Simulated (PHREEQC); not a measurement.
PHREEQC input (ion-association model, phreeqc.dat):

```
SOLUTION 1
  temp 25
  units mmol/kgw
  pH 7 charge
  P 1.1
  Na 1.1
  S(6) 1.5
END
```

Output:

```
Initial solution 1.

-----------------------------Solution composition------------------------------

	Elements           Molality       Moles

	Na                1.100e-03   1.100e-03
	P                 1.100e-03   1.100e-03
	S(6)              1.500e-03   1.500e-03

----------------------------Description of solution----------------------------

                                       pH  =   2.631      Charge balance
                                       pe  =   4.000
    Specific Conductance (µS/cm,  25°C)  = 1102
                        Density (g/cm³)  =   0.99725
                               Volume (L)  =   1.00303
                        Activity of water  =   1.000
                 Ionic strength (mol/kgw)  =   4.862e-03
                       Mass of water (kg)  =   1.000e+00
                 Total alkalinity (eq/kg)  =  -3.000e-03
                       Temperature (°C)  =  25.00
                  Electrical balance (eq)  =  -1.308e-14
 Percent error, 100*(Cat-|An|)/(Cat+|An|)  =  -0.00
                               Iterations  =   9
                                  Total H  = 1.110176e+02
                                  Total O  = 5.551662e+01

----------------------------Distribution of species----------------------------

                                               Log       Log       Log    mole V
   Species          Molality    Activity  Molality  Activity     Gamma  cm³/mol

   H+              2.503e-03   2.338e-03    -2.602    -2.631    -0.029      0.00
   OH-             4.669e-12   4.328e-12   -11.331   -11.364    -0.033     -4.07
   H2O             5.551e+01   9.999e-01     1.744    -0.000     0.000     18.07
H(0)          7.734e-17
   H2              3.867e-17   3.871e-17   -16.413   -16.412     0.000     28.61
Na            1.100e-03
   Na+             1.095e-03   1.017e-03    -2.961    -2.993    -0.032     -1.42
   NaSO4-          5.162e-06   4.799e-06    -5.287    -5.319    -0.032     14.06
   NaHPO4-         4.387e-11   4.079e-11   -10.358   -10.389    -0.032     33.80
   NaOH            4.395e-25   4.400e-25   -24.357   -24.357     0.000     (0)
O(0)          0.000e+00
   O2              0.000e+00   0.000e+00   -59.556   -59.556     0.000     30.40
P             1.100e-03
   H2PO4-          8.335e-04   7.749e-04    -3.079    -3.111    -0.032     33.25
   H3PO4           2.665e-04   2.668e-04    -3.574    -3.574     0.000     47.41
   HPO4-2          2.760e-08   2.057e-08    -7.559    -7.687    -0.128      6.85
   NaHPO4-         4.387e-11   4.079e-11   -10.358   -10.389    -0.032     33.80
   PO4-3           7.791e-18   3.966e-18   -17.108   -17.402    -0.293    -22.92
S(6)          1.500e-03
   SO4-2           1.264e-03   9.418e-04    -2.898    -3.026    -0.128     14.66
   HSO4-           2.308e-04   2.141e-04    -3.637    -3.669    -0.033     40.31
   NaSO4-          5.162e-06   4.799e-06    -5.287    -5.319    -0.032     14.06

------------------------------Saturation indices-------------------------------

  Phase               SI** log IAP   log K(298 K,   1 atm)

  H2(g)           -13.31    -16.41   -3.10  H2
  H2O(g)           -1.50     -0.00    1.50  H2O
  O2(g)           -56.66    -59.56   -2.89  O2

**For a gas, SI = log10(fugacity). Fugacity = pressure * phi / 1 atm.
  For ideal gases, phi = 1.
```

This is a speciation only: nothing precipitates in the calculation. Rows of some solids may be left out of the saturation table. The pe isn't typed and stays at its default of 4, so the indices of metals, sulfur and redox gases mean little.
